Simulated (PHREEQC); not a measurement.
Predominance of Cd at 25 °C: total Cd 4e-05 mol/kgw, in an inert sodium salt; pH is set by adding NaOH or an inert acid, and the ionic strength runs from 0.10 to 0.63 mol/kgw over the map. No CO2 enters from the air. The second axis is log10 of total C(4) in mol/kgw; Cd is present as Cd, under 0.21 atm of O2. The run lets Cd(OH)2, Otavite precipitate or redissolve, and no other solid.  Each point names the form that holds most of the Cd.

All values are PHREEQC results (ion-association model, wateq4f.dat), not measurements.

```
log total C(4) | pH from 1 to 13 in steps of 1
    -1 | aaaaabbbbbbcc
 -1.42 | aaaaabbbbbbcc
 -1.83 | aaaaabbbbbbcc
 -2.25 | aaaaaabbbbbcc
 -2.67 | aaaaaabbbbbcc
 -3.08 | aaaaaabbbbccc
  -3.5 | aaaaaaabbbccc
 -3.92 | aaaaaaabbbccc
 -4.33 | aaaaaaaabbccc
 -4.75 | aaaaaaaaacccc
 -5.17 | aaaaaaaaacccc
 -5.58 | aaaaaaaaacccc
    -6 | aaaaaaaaacccc
```

Key: a = Cd+2, b = Otavite (solid), c = Cd(OH)2 (solid).

Phases and species missing from the database can't appear, and slow reactions may keep a real system off this map.
